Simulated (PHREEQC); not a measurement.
0.58 g of hydrous ferric oxide (600 m²/g; 0.2 weak and 0.005 strong sites per Fe, Dzombak-Morel constants, diffuse double layer) in 1 kg of water with 0.05 mol/kgw of an inert sodium salt and 0.0019 mol SrCl2 and 0.0032 mol CuSO4, at 25 °C; the pH is set by adding NaOH or the inert anion's acid. O2 is buffered at 0.21 atm. The system is closed to CO2. No solid was allowed to form.

Base run: PHREEQC, ion-association model, wateq4f.dat. Each further column changes one thing. The table gives Cu sorbed (%).

```
pH   base  no electrostatic term (-no_edl)  background salt from 0.05 to 0.005 mol/kgw  oxide from 0.58 to 2.9 g/kgw  0.00036 mol/kgw CdCl2 added
---  ----  -------------------------------  ------------------------------------------  ----------------------------  ---------------------------
4     1.5                              1.9                                         1.6                           7.4                          1.5
4.5   5.8                              8.9                                         6.3                          26.3                          5.7
5    18.1                             27.7                                        18.1                          66.2                         18.1
5.5  27.4                             39.3                                        26.2                          92.1                         27.4
6    30.8                             41.5                                        29.1                          98.8                         30.9
6.5  32.0                             41.7                                        30.0                          99.8                         32.1
7    32.3                             41.7                                        30.2                          99.9                         32.3
7.5  31.9                             41.7                                        29.9                          99.9                         32.0
8    30.7                             41.7                                        28.9                          99.7                         30.6
8.5  27.8                             41.7                                        26.5                          99.2                         26.9
9    24.3                             41.5                                        23.3                          97.8                         20.5
9.5  22.2                             40.0                                        21.4                          94.5                         14.2
10   20.3                             31.2                                        19.8                          85.5                         10.6
```

In at least one series the solution becomes supersaturated in solids that the run did not let form, among them Celestite, Cu(OH)2, Brochantite, Antlerite, Atacamite. The database's constant for dissolved Cu(OH)2 is higher than later reviews accept.
